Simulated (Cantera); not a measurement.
## Adiabatic ignition

An adiabatic, constant-volume homogeneous reactor starts with 7.82 % CH₄, 0.328 % C₂H₆, 19.3 % O₂, 72.5 % N₂, equivalence ratio 0.87, at 1700 K and 130000 Pa.

Computed with Cantera and GRI-Mech 3.0 (53 species, 325 reactions).

```tsv
t (s)	T (K)	P (bar)	x CH₄	x C₂H₆	x O₂	x H₂O₂	x CH₃	x CH₂CO	x H₂
2.00e-6	1699	1.30	0.0782	0.00320	0.193	2.10e-8	0.000164	4.99e-11	2.58e-6
7.29e-6	1697	1.30	0.0780	0.00299	0.193	2.19e-7	0.000587	1.46e-8	3.12e-5
2.65e-5	1700	1.30	0.0758	0.00242	0.191	1.71e-6	0.00182	5.86e-6	0.000807
9.67e-5	2879	2.33	<1e-12	<1e-12	0.0410	4.53e-7	<1e-12	<1e-12	0.0169
0.000352	2942	2.37	<1e-12	<1e-12	0.0361	5.71e-7	<1e-12	<1e-12	0.0157
0.00128	2935	2.36	<1e-12	<1e-12	0.0338	5.48e-7	<1e-12	<1e-12	0.0158
0.00468	2935	2.36	<1e-12	<1e-12	0.0338	5.48e-7	<1e-12	<1e-12	0.0158
0.0170	2935	2.36	<1e-12	<1e-12	0.0338	5.48e-7	<1e-12	<1e-12	0.0158
0.0620	2935	2.36	<1e-12	<1e-12	0.0338	5.48e-7	<1e-12	<1e-12	0.0158
0.226	2935	2.36	<1e-12	<1e-12	0.0338	5.48e-7	<1e-12	<1e-12	0.0158
0.823	2935	2.36	<1e-12	<1e-12	0.0338	5.48e-7	<1e-12	<1e-12	0.0158
3.00	2935	2.36	<1e-12	<1e-12	0.0338	5.48e-7	<1e-12	<1e-12	0.0158
```
x: mole fraction; the columns are a selection and need not sum to one.

The time of steepest temperature rise comes out as 68.8 µs, the temperature at 3.00 s comes out as 2935 K and the equilibrium temperature is 2935 K. The x(CH₄) at 3.00 s is <1e-12 (gas-phase equilibrium <1e-12) and the x(C₂H₆) at 3.00 s is <1e-12 (gas-phase equilibrium <1e-12). The x(O₂) at 3.00 s is 0.0338 (gas-phase equilibrium 0.0338).
